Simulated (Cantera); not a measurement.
Input (Python, Cantera):

```python
import numpy as np
import cantera as ct

gas = ct.Solution("gri30.yaml")
gas.TPX = 700, 101325, {'C2H4': 1, 'O2': 2, 'N2': 7.52}
inlet = ct.Reservoir(gas, clone=True)
gas.equilibrate("HP")  # start burning
reactor = ct.IdealGasConstPressureReactor(gas, energy="on", clone=False)
exhaust = ct.Reservoir(gas, clone=True)
tau = [0.029, 0.016, 0.0091, 0.0052, 0.0029, 0.0016, 0.00092, 0.00052, 0.00029, 0.00017, 9.3e-05, 5.3e-05][0]
for a, b in ((inlet, reactor), (reactor, exhaust)):
    ct.MassFlowController(a, b, mdot=lambda t: reactor.mass / tau)
net = ct.ReactorNet([reactor])
show = ['C2H4', 'O2', 'H2O', 'C2H6', 'CH2', 'CH4']

rows = []
print(f"{'tau/s':>10s}{'T/K':>9s}" + "".join(f"{s:>11s}" for s in show))
for tau in [0.029, 0.016, 0.0091, 0.0052, 0.0029, 0.0016, 0.00092, 0.00052, 0.00029, 0.00017, 9.3e-05, 5.3e-05]:
    net.initial_time = 0.0
    net.advance(30 * tau)
    before = gas.X
    net.advance(40 * tau)
    drift = np.max(np.abs(gas.X - before) / (gas.X + 1e-9))
    rows.append([gas.T, *gas[show].X, drift])
    print(f"{tau:10.3e}{gas.T:9.1f}" + "".join(f"{x:11.3e}" for x in gas[show].X))
```

Result:

```
     tau/s      T/K       C2H4         O2        H2O       C2H6        CH2        CH4
 2.900e-02   2436.4  2.167e-06  2.821e-04  1.190e-01  5.124e-12  7.566e-07  1.688e-06
 1.600e-02   2427.6  3.571e-06  3.695e-04  1.184e-01  9.606e-12  1.199e-06  2.197e-06
 9.100e-03   2416.9  5.675e-06  4.889e-04  1.177e-01  1.700e-11  1.817e-06  2.720e-06
 5.200e-03   2404.3  8.957e-06  6.521e-04  1.168e-01  2.975e-11  2.707e-06  3.326e-06
 2.900e-03   2389.2  1.449e-05  8.824e-04  1.158e-01  5.434e-11  4.091e-06  4.166e-06
 1.600e-03   2372.7  2.395e-05  1.199e-03  1.148e-01  1.053e-10  6.279e-06  5.453e-06
 9.200e-04   2356.8  3.892e-05  1.600e-03  1.139e-01  2.083e-10  9.506e-06  7.373e-06
 5.200e-04   2339.9  6.564e-05  2.185e-03  1.130e-01  4.593e-10  1.488e-05  1.065e-05
 2.900e-04   2321.3  1.151e-04  3.102e-03  1.123e-01  1.143e-09  2.403e-05  1.643e-05
 1.700e-04   2300.6  1.979e-04  4.445e-03  1.117e-01  2.899e-09  3.766e-05  2.548e-05
 9.300e-05   2267.1  3.805e-04  7.037e-03  1.109e-01  9.392e-09  6.253e-05  4.363e-05
 5.300e-05   2215.7  7.486e-04  1.145e-02  1.097e-01  3.365e-08  9.881e-05  7.628e-05
```

Cantera simulation using GRI-Mech 3.0 (53 species, 325 reactions); the numbers are that mechanism's predictions, not measurements. GRI-Mech 3.0 was tuned for natural gas; its chemistry of ethylene as a main component is partial and can be far from experiment.
